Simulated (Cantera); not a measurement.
Standard-state values (1 bar) from the NASA 1993 polynomials, evaluated with Cantera. Values are per mole of reaction as written; species without (g) are pure solids or liquids, kept so even where they would boil at 1 bar.

O2(g) + 2 PbCl2 = 2 Cl2(g) + 2 PbO(g), with ΔH° = 859.3 kJ and ΔS° = 448.8 J/K at 300 K.

Task: How far is the shortcut ΔG° ≈ ΔH°(300 K) − T·ΔS°(300 K) from the full temperature-dependent value at 498, 523, 548, 573, 598, 623, 648, 673, 698 K?

Result: 
| T (K) | shortcut (kJ) | full (kJ) | difference (kJ) | difference in log10 K |
|---|---|---|---|---|
| 498 | 635.8 | 638.6 | -2.8 | 0.29 |
| 523 | 624.6 | 628.1 | -3.5 | 0.35 |
| 548 | 613.4 | 617.6 | -4.2 | 0.40 |
| 573 | 602.1 | 607.2 | -5.0 | 0.46 |
| 598 | 590.9 | 596.8 | -5.9 | 0.52 |
| 623 | 579.7 | 586.6 | -6.9 | 0.58 |
| 648 | 568.5 | 576.4 | -7.9 | 0.63 |
| 673 | 557.3 | 566.2 | -8.9 | 0.69 |
| 698 | 546.0 | 556.1 | -10.1 | 0.75 |
The shortcut ignores the heat-capacity change of the reaction.
